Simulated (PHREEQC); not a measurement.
Consider water at 25 °C with 0.0031 mol/kgw NH4HF2, 0.001 mol/kgw (NH4)2SiF6, 0.016 mol/kgw H3AsO4 and 9.3e-05 mol/kgw H2SO4. Closed to the air; pH follows from the charge balance.

Computed with PHREEQC (ion-association model, wateq4f.dat).

### Question
Give the saturation index SI = log(IAP/K) of SiO2(a) (SiO2), Chalcedony (SiO2), Quartz (SiO2), before anything precipitates. Which could form?

### Answer
SiO2(a) -2.50; Chalcedony -1.66; Quartz -1.23. All of them are undersaturated. (pH 2.27.)

SiF6-2 is the database's only silicon fluoride.
